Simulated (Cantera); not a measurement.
An isothermal, constant-pressure homogeneous reactor starts with C₂H₄ : O₂ : N₂ = 0.0034 : 0.0069 : 1 (molar parts), equivalence ratio 1.5, at 1525 K and 500000 Pa.

Cantera simulation using GRI-Mech 3.0 (53 species, 325 reactions); the numbers are that mechanism's predictions, not measurements. GRI-Mech 3.0 was tuned for natural gas; its chemistry of ethylene as a main component is partial and can be far from experiment.

x: mole fraction; the columns are a selection and need not sum to one.

```tsv
t (s)	x C₂H₄	x O₂	x CH₃	x NO	x O	x C₂H₆	x CH₄
5.00e-6	0.00336	0.00683	1.24e-9	<1e-12	5.90e-10	<1e-12	6.15e-12
1.95e-5	0.00336	0.00683	7.52e-8	<1e-12	1.60e-8	2.15e-12	…
7.58e-5	0.00142	0.00522	7.97e-5	3.25e-7	2.59e-5	7.44e-6	…
0.000295	1.48e-7	0.000423	2.28e-6	7.13e-6	4.93e-5	3.70e-9	…
0.00115	<1e-12	1.95e-6	2.37e-10	1.12e-5	1.49e-6	<1e-12	…
0.00447	<1e-12	6.25e-8	1.56e-11	1.04e-5	5.65e-8	<1e-12	1.36e-10
0.0174	<1e-12	2.98e-9	9.30e-12	8.66e-6	2.54e-9	<1e-12	1.56e-10
0.0678	<1e-12	1.86e-10	3.94e-12	6.94e-6	1.66e-10	<1e-12	1.92e-10
0.264	<1e-12	2.50e-11	1.92e-12	5.18e-6	2.85e-11	<1e-12	2.14e-10
1.03	<1e-12	9.59e-12	1.51e-12	2.98e-6	1.18e-11	<1e-12	2.48e-10
4.00	<1e-12	4.99e-12	1.32e-12	1.23e-6	6.14e-12	<1e-12	2.85e-10
```

### Question
Complete the blanks.

### Answer

- 1.95e-5, x CH₄: 1.07e-9
- 7.58e-5, x CH₄: 0.000153
- 0.000295, x CH₄: 1.90e-5
- 0.00115, x CH₄: 1.79e-9
